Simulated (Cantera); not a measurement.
A Cantera script and its output.

```python
import numpy as np
import cantera as ct

gas = ct.Solution("gri30.yaml")
gas.TPX = 1100, 190000, {'C2H6': 0.017, 'O2': 0.0031, 'N2': 1}
reactor = ct.IdealGasConstPressureReactor(gas, energy="off", clone=False)
net = ct.ReactorNet([reactor])
net.rtol, net.atol = 1e-08, 1e-18
show = ['C2H6', 'O2', 'CH2', 'CO2', 'O', 'CH4']
times = np.geomspace(5e-06, 10, 15)

steps = ct.SolutionArray(gas, extra=["t"])
rows = []
print(f"{'t/s':>10s}{'T/K':>9s}{'P/Pa':>11s}" + "".join(f"{s:>11s}" for s in show))
for t in times:
    while net.time < t:
        t_next = net.step()
        steps.append(gas.state, t=t_next)
    rows.append([np.interp(t, steps.t, y) for y in (steps.T, steps.P, *steps(*show).X.T)])
    print(f"{t:10.3e}{rows[-1][0]:9.1f}{rows[-1][1]:11.4g}" + "".join(f"{x:11.3e}" for x in rows[-1][2:]))
rate = np.gradient(steps.T, steps.t)
print("integrator steps:", len(steps.t))
if steps.T.max() > steps.T[0] + 200:
    print(f"time of steepest temperature rise: {steps.t[rate.argmax()]:.4e} s")
gas.TPX = 1100, 190000, {'C2H6': 0.017, 'O2': 0.0031, 'N2': 1}
gas.equilibrate("TP")
print(f"equilibrium (TP): T = {gas.T:.1f} K  " + "  ".join(f"{s} {gas[s].X[0]:.3e}" for s in show))
```

It prints:

```
       t/s      T/K       P/Pa       C2H6         O2        CH2        CO2          O        CH4
 5.000e-06   1100.0    1.9e+05  1.667e-02  3.039e-03  6.887e-18  1.766e-18  2.397e-14  7.344e-11
 1.409e-05   1100.0    1.9e+05  1.667e-02  3.039e-03  8.183e-17  6.390e-17  1.244e-13  5.773e-10
 3.973e-05   1100.0    1.9e+05  1.666e-02  3.039e-03  7.912e-16  1.831e-15  8.191e-13  4.451e-09
 1.120e-04   1100.0    1.9e+05  1.666e-02  3.039e-03  6.726e-15  4.577e-14  4.883e-12  3.259e-08
 3.157e-04   1100.0    1.9e+05  1.666e-02  3.039e-03  4.280e-14  9.198e-13  2.001e-11  2.086e-07
 8.899e-04   1100.0    1.9e+05  1.666e-02  3.038e-03  1.444e-13  1.133e-11  4.595e-11  9.832e-07
 2.508e-03   1100.0    1.9e+05  1.663e-02  3.034e-03  2.641e-13  7.378e-11  7.782e-11  2.923e-06
 7.071e-03   1100.0    1.9e+05  1.649e-02  3.015e-03  8.037e-13  6.511e-10  2.239e-10  6.762e-06
 1.993e-02   1100.0    1.9e+05  1.515e-02  2.845e-03  1.024e-11  5.700e-08  1.375e-09  2.265e-05
 5.619e-02   1100.0    1.9e+05  5.104e-03  7.414e-04  9.556e-10  1.424e-05  6.857e-09  7.443e-04
 1.584e-01   1100.0    1.9e+05  1.346e-03  3.162e-05  8.490e-11  2.736e-05  1.208e-10  1.826e-03
 4.465e-01   1100.0    1.9e+05  5.624e-04  2.154e-06  1.325e-11  2.881e-05  3.462e-12  2.125e-03
 1.258e+00   1100.0    1.9e+05  2.579e-04  3.987e-08  1.766e-12  2.930e-05  3.983e-14  2.293e-03
 3.548e+00   1100.0    1.9e+05  1.870e-04  9.467e-12  1.014e-13  3.013e-05  6.135e-17  2.468e-03
 1.000e+01   1100.0    1.9e+05  1.703e-04  5.151e-18  7.259e-14  3.234e-05  2.662e-17  2.839e-03
integrator steps: 1656
equilibrium (TP): T = 1100.0 K  C2H6 9.665e-06  O2 2.040e-31  CH2 3.926e-15  CO2 2.762e-09  O 8.230e-25  CH4 1.614e-02
```

Detailed kinetics in Cantera: GRI-Mech 3.0 (53 species, 325 reactions). GRI-Mech 3.0 stops at C3 and has no aromatics, soot or wall deposition, so with more carbon than oxygen in the feed, carbon stays in small species such as C2H2 where larger ones or solid carbon would form.
